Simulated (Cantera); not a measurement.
# Thermodynamics of silicon carbide growth, feed Si(CH₃)₄ + C₂H₂ + H₂

Feed: 1 mol Si(CH₃)₄, 0.013 mol C₂H₂, a varied amount of H₂, held at 1.00 bar.

Equilibrium computed with Cantera from the NASA thermochemical tables; the gas is ideal and each condensed phase is pure. Candidate condensed phases: C, C₆H₆, C₇H₈, C₈H₁₈, Si, SiC; 87 gas species. Kinetics and transport are ignored.

Stable condensed phases:

```
T in °C \ n(H₂) in mol
          9.9   16   26   42   68  110  180  290  460  750 1200 2000
   1975     A    A    A    A    A    A    A    A    B    B    B    B
   1925     A    A    A    A    A    A    A    A    A    B    B    B
   1875     A    A    A    A    A    A    A    A    A    B    B    B
   1825     A    A    A    A    A    A    A    A    A    A    B    B
   1775     A    A    A    A    A    A    A    A    A    A    A    B
   1725     A    A    A    A    A    A    A    A    A    A    A    B
   1675     A    A    A    A    A    A    A    A    A    A    A    B
   1625     A    A    A    A    A    A    A    A    A    A    A    A
   1575     A    A    A    A    A    A    A    A    A    A    A    A
   1525     A    A    A    A    A    A    A    A    A    A    A    A
```

A: C + SiC; B: SiC.
